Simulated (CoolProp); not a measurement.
A simple Rankine cycle with isopentane: condensing at 331.15 K, boiler at 0.979 MPa, turbine inlet 389.8 K, turbine efficiency 0.9, pump efficiency 0.8, no recuperator. Each further row changes one setting.

The numbers come from the reference Helmholtz-energy equation of state, Lemmon 2006 in CoolProp. It is a short technical equation, of lower accuracy than the large ones.

| case | thermal efficiency (%) | net work (kJ/kg) | heat in (kJ/kg) | turbine exit temperature (K) | volume ratio over the turbine |
|---|---|---|---|---|---|
| as stated | 10.6 | 43.3 | 410 | 355.8 | 4.09 |
| turbine inlet 409.8 K | 10.3 | [?] | 457 | 377.4 | 3.98 |
| condensing temperature 323.15 K | 11.9 | 51.0 | 429 | [?] | 5.14 |
| boiler pressure 0.685 MPa | [?] | 33.7 | 422 | [?] | 2.72 |
| turbine efficiency 0.8 | [?] | 38.3 | 410 | 358.3 | 4.13 |

**Question.** Complete the blanks.

**Answer.** 
- turbine inlet 409.8 K, net work (kJ/kg): 47.1
- condensing temperature 323.15 K, turbine exit temperature (K): 350.9
- boiler pressure 0.685 MPa, thermal efficiency (%): 8.0
- boiler pressure 0.685 MPa, turbine exit temperature (K): 366.7
- turbine efficiency 0.8, thermal efficiency (%): 9.3
